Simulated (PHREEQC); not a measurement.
PHREEQC input (ion-association model, phreeqc.dat):

```
SOLUTION 1
  temp 25
  units mol/kgw
  pH 7 charge
  F 0.19
  N(-3) 0.17
  Si 3.8e-05
END
```

Output (species under 1e-08 mol/kgw left out):

```
Initial solution 1.

-----------------------------Solution composition------------------------------

	Elements           Molality       Moles

	F                 1.900e-01   1.900e-01
	N(-3)             1.700e-01   1.700e-01
	Si                3.800e-05   3.800e-05

----------------------------Description of solution----------------------------

                                       pH  =   4.141      Charge balance
                                       pe  =   4.000
    Specific Conductance (µS/cm,  25°C)  = 17261
                        Density (g/cm³)  =   1.00046
                               Volume (L)  =   1.00623
                        Activity of water  =   0.994
                 Ionic strength (mol/kgw)  =   1.701e-01
                       Mass of water (kg)  =   1.000e+00
                 Total alkalinity (eq/kg)  =  -2.000e-02
                       Temperature (°C)  =  25.00
                  Electrical balance (eq)  =  -5.456e-17
 Percent error, 100*(Cat-|An|)/(Cat+|An|)  =  -0.00
                               Iterations  =  20
                                  Total H  = 1.117123e+02
                                  Total O  = 5.550622e+01

----------------------------Distribution of species----------------------------

                                               Log       Log       Log    mole V
   Species          Molality    Activity  Molality  Activity     Gamma  cm³/mol

   H+              8.998e-05   7.234e-05    -4.046    -4.141    -0.095      0.00
   H2O             5.551e+01   9.940e-01     1.744    -0.003     0.000     18.07
F             1.900e-01
   F-              1.625e-01   1.170e-01    -0.789    -0.932    -0.143     -0.96
   HF              1.220e-02   1.269e-02    -1.914    -1.897     0.017     12.50
   HF2-            7.557e-03   5.695e-03    -2.122    -2.245    -0.123     22.42
   SiF6-2          3.800e-05   1.197e-05    -4.420    -4.922    -0.502     44.01
N(-3)         1.700e-01
   NH4+            1.700e-01   1.184e-01    -0.770    -0.927    -0.157     18.23
   NH3             8.968e-07   9.326e-07    -6.047    -6.030     0.017     24.42
Si            3.800e-05
   SiF6-2          3.800e-05   1.197e-05    -4.420    -4.922    -0.502     44.01

------------------------------Saturation indices-------------------------------

  Phase               SI** log IAP   log K(298 K,   1 atm)

  Chalcedony       -9.40    -12.95   -3.55  SiO2
  H2(g)           -16.33    -19.43   -3.10  H2
  H2O(g)           -1.51     -0.00    1.50  H2O
  NH3(g)           -7.83     -6.03    1.80  NH3
  O2(g)           -50.63    -53.52   -2.89  O2
  Quartz           -8.97    -12.95   -3.98  SiO2
  SiO2(a)         -10.24    -12.95   -2.71  SiO2

**For a gas, SI = log10(fugacity). Fugacity = pressure * phi / 1 atm.
  For ideal gases, phi = 1.
```

No solid was allowed to form. SiF6-2 is the database's only silicon fluoride. Rows of some solids may be left out of the saturation table. The pe isn't typed and stays at its default of 4, so the indices of metals, sulfur and redox gases mean little. The printed conductance leaves out ions that have no diffusion coefficient in the database.
